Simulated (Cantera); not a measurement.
Standard-state values (1 bar) from the NASA 1993 polynomials, evaluated with Cantera. Values are per mole of reaction as written; species without (g) are pure solids or liquids, kept so even where they would boil at 1 bar.

a) 2 C + O2(g) = 2 CO(g)
b) 1.333 Al + O2(g) = 0.6667 Al2O3
c) 2 Pb + O2(g) = 2 PbO
d) 1.333 V + O2(g) = 0.6667 V2O3

Problem. Order these by ΔG° at 1975 K, most negative first.

Solution. b (-694 kJ), a (-568 kJ), d (-491 kJ), c (-94 kJ)
